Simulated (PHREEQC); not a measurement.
Part of a PHREEQC output (ion-association model, phreeqc.dat) (species under 1e-09 mol/kgw left out):

```
Initial solution 1.

-----------------------------Solution composition------------------------------

	Elements           Molality       Moles

	Ca                2.419e-03   2.419e-03
	Cl                4.407e-03   4.407e-03
	Cu(2)             6.541e-06   6.541e-06
	K                 1.811e-03   1.811e-03
	Mg                2.056e-03   2.056e-03
	Na                3.721e-03   3.721e-03
	S(6)              1.230e-02   1.230e-02

----------------------------Description of solution----------------------------

                                       pH  =   2.140
                                       pe  =   8.500
    Specific Conductance (µS/cm,   5°C)  = 2735
                        Density (g/cm³)  =   1.00140
                               Volume (L)  =   1.00025
                        Activity of water  =   0.999
                 Ionic strength (mol/kgw)  =   3.411e-02
                       Mass of water (kg)  =   1.000e+00
                 Total alkalinity (eq/kg)  =  -1.082e-02
                       Temperature (°C)  =   5.00
                  Electrical balance (eq)  =  -3.696e-03
 Percent error, 100*(Cat-|An|)/(Cat+|An|)  =  -8.31
                               Iterations  =   4
                                  Total H  = 1.110233e+02
                                  Total O  = 5.555543e+01

----------------------------Distribution of species----------------------------

                                               Log       Log       Log    mole V
   Species          Molality    Activity  Molality  Activity     Gamma  cm³/mol

   H+              8.303e-03   7.244e-03    -2.081    -2.140    -0.059      0.00
   H2O             5.551e+01   9.994e-01     1.744    -0.000     0.000     18.02
Ca            2.419e-03
   Ca+2            1.764e-03   9.360e-04    -2.754    -3.029    -0.275    -18.27
   CaSO4           6.274e-04   6.323e-04    -3.202    -3.199     0.003      6.45
   CaHSO4+         2.805e-05   2.377e-05    -4.552    -4.624    -0.072     (0)
Cl            4.407e-03
   Cl-             4.407e-03   3.714e-03    -2.356    -2.430    -0.074     17.09
   CuCl+           1.028e-08   8.674e-09    -7.988    -8.062    -0.074      7.98
Cu(2)         6.541e-06
   Cu+2            4.599e-06   2.479e-06    -5.337    -5.606    -0.268    -26.27
   CuSO4           1.932e-06   1.947e-06    -5.714    -5.711     0.003      9.62
   CuCl+           1.028e-08   8.674e-09    -7.988    -8.062    -0.074      7.98
K             1.811e-03
   K+              1.773e-03   1.492e-03    -2.751    -2.826    -0.075      8.22
   KSO4-           3.772e-05   3.219e-05    -4.423    -4.492    -0.069     33.34
Mg            2.056e-03
   Mg+2            1.554e-03   8.394e-04    -2.808    -3.076    -0.268    -20.67
   MgSO4           5.015e-04   5.054e-04    -3.300    -3.296     0.003      4.78
Na            3.721e-03
   Na+             3.650e-03   3.103e-03    -2.438    -2.508    -0.071     -2.72
   NaSO4-          7.098e-05   6.056e-05    -4.149    -4.218    -0.069     15.12
S(6)          1.230e-02
   SO4-2           8.543e-03   4.462e-03    -2.068    -2.351    -0.282     10.76
   HSO4-           2.493e-03   2.112e-03    -2.603    -2.675    -0.072     38.32
   CaSO4           6.274e-04   6.323e-04    -3.202    -3.199     0.003      6.45
   MgSO4           5.015e-04   5.054e-04    -3.300    -3.296     0.003      4.78
   NaSO4-          7.098e-05   6.056e-05    -4.149    -4.218    -0.069     15.12
   KSO4-           3.772e-05   3.219e-05    -4.423    -4.492    -0.069     33.34
   CaHSO4+         2.805e-05   2.377e-05    -4.552    -4.624    -0.072     (0)
   CuSO4           1.932e-06   1.947e-06    -5.714    -5.711     0.003      9.62

------------------------------Saturation indices-------------------------------

  Phase               SI** log IAP   log K(278 K,   1 atm)

  Gypsum           -0.78     -5.38   -4.60  CaSO4:2H2O
  H2(g)           -21.30    -24.34   -3.03  H2
  H2O(g)           -2.06     -0.00    2.06  H2O
  Halite           -6.49     -4.94    1.55  NaCl
  O2(g)           -47.91    -50.62   -2.71  O2
  Sylvite          -6.05     -5.26    0.79  KCl

**For a gas, SI = log10(fugacity). Fugacity = pressure * phi / 1 atm.
  For ideal gases, phi = 1.
```

Q: What share of the S does its main species hold, and what mean charge does dissolved S carry?

A: SO4-2 holds 69 % of the S; over all its species the charge per S is -1.60.

No solid was allowed to form. At this temperature some constants are extrapolated from 25 °C, and those without enthalpy data are left unchanged. Rows of some solids may be left out of the saturation table. Solids whose constants lack an enthalpy keep their 25 °C log K in the table.
